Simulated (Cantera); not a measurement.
## Equilibrium for carbon deposition, reforming and gasification: C2H2 + O2 + N2

A closed system holds: 1 mol C2H2, 0.087 mol O2, 0.75 mol N2, held at 775 K.

These are equilibrium values from Cantera (NASA tables, ideal gas, pure condensed phases), not measurements of a reactor. Candidate condensed phases: C, C6H6, C7H8, C8H18, H2O; 136 gas species. The ideal-gas law is rough above about 30 bar. Kinetics and transport are ignored.

From 10.0 Pa to 100 bar the condensed part is C(graphite). The main C-bearing gas is CO at 10.0 Pa and CH4 at 100 bar. The share of C in condensed phases is highest at 0.100 bar (93.2 %) and lowest at 100 bar (79.4 %).

```json
[
 {"P (Pa)": "10", "x N2": "0.390", "x H2": "0.520", "x CH4": "5.52e-5", "x H2O": "0.000211", "x CO": "0.0899", "x CO2": "0.000184", "x NH3": "9.07e-8", "x C2H6": "<1e-12", "n C(graphite)": "1.83"},
 {"P (Pa)": "100", "x N2": "0.391", "x H2": "0.519", "x CH4": "0.000551", "x H2O": "0.00200", "x CO": "0.0855", "x CO2": "0.00167", "x NH3": "9.06e-7", "x C2H6": "8.27e-12", "n C(graphite)": "1.83"},
 {"P (Pa)": "1000", "x N2": "0.401", "x H2": "0.510", "x CH4": "0.00531", "x H2O": "0.0142", "x CO": "0.0616", "x CO2": "0.00863", "x NH3": "8.93e-6", "x C2H6": "7.83e-10", "n C(graphite)": "1.86"},
 {"P (Pa)": "10000", "x N2": "0.430", "x H2": "0.444", "x CH4": "0.0403", "x H2O": "0.0486", "x CO": "0.0243", "x CO2": "0.0134", "x NH3": "7.51e-5", "x C2H6": "5.17e-8", "n C(graphite)": "1.86"},
 {"P (Pa)": "100000", "x N2": "0.484", "x H2": "0.268", "x CH4": "0.147", "x H2O": "0.0836", "x CO": "0.00691", "x CO2": "0.0109", "x NH3": "0.000374", "x C2H6": "1.14e-6", "n C(graphite)": "1.75"},
 {"P (Pa)": "1000000", "x N2": "0.529", "x H2": "0.110", "x CH4": "0.247", "x H2O": "0.102", "x CO": "0.00205", "x CO2": "0.00959", "x NH3": "0.00103", "x C2H6": "7.84e-6", "n C(graphite)": "1.63"},
 {"P (Pa)": "10000000", "x N2": "0.549", "x H2": "0.0378", "x CH4": "0.292", "x H2O": "0.109", "x CO": "0.000637", "x CO2": "0.00923", "x NH3": "0.00211", "x C2H6": "3.20e-5", "n C(graphite)": "1.59"}
]
```
x: gas mole fraction; n: condensed amount in mol.
